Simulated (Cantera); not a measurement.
Charge: 1 mol SiH2Cl2, a varied amount of C3H8, 1600 mol H2, 0.0075 mol C2H2, at 10.0 mbar.

Equilibrium computed with Cantera from the NASA thermochemical tables; the gas is ideal and each condensed phase is pure. Candidate condensed phases: C, C6H6, C7H8, C8H18, Si, SiC; 109 gas species. Mutual solubility and eutectic melting of coexisting phases are not modelled. The tables' values for SiCl3 are old estimates. Equilibrium is a limit: real reactors are often held back by kinetics, nucleation or transport.

Question: What condenses at these points (T in K, n(C3H8) in mol): (1875, 0.013); (1575, 0.013); (1975, 0.039); (1875, 0.039); (1725, 0.013); (1975, 0.051)?

Answer: 
```
T (K)  n(C3H8) in mol  condensed phases  Si condensed (%)
-----  --------------  ----------------  ----------------
1875            0.013               SiC               3.7
1575            0.013          Si + SiC              97.4
1975            0.039          gas only               0.0
1875            0.039               SiC              11.5
1725            0.013          Si + SiC              77.1
1975            0.051          gas only               0.0
```
